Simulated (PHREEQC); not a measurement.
Predominance of Mn at 25 °C: total Mn 4e-05 mol/kgw, Cl 0.0057, in an inert sodium salt; pH is set by adding NaOH or an inert acid, and the ionic strength runs from 0.12 to 0.51 mol/kgw over the map. No CO2 enters from the air. The second axis is log10 of total C(4) in mol/kgw; Mn is present as Mn(2), closed to oxygen. The run lets Rhodochrosite, Pyrochroite precipitate or redissolve, and no other solid.  Each point names the form that holds most of the Mn.

Model: ion-association model, wateq4f.dat, run in PHREEQC.

```
log total C(4) | pH from 2 to 12 in steps of 0.83
    -1 | 1111142222222
 -1.33 | 1111112222222
 -1.67 | 1111112222223
    -2 | 1111112222223
 -2.33 | 1111112222223
 -2.67 | 1111111222223
    -3 | 1111111222223
 -3.33 | 1111111222233
 -3.67 | 1111111122233
    -4 | 1111111122233
 -4.33 | 1111111112233
 -4.67 | 1111111111333
    -5 | 1111111111333
```

Key: 1 = Mn+2, 2 = Rhodochrosite (solid), 3 = Pyrochroite (solid), 4 = MnHCO3+.

Phases and species missing from the database can't appear, and slow reactions may keep a real system off this map.
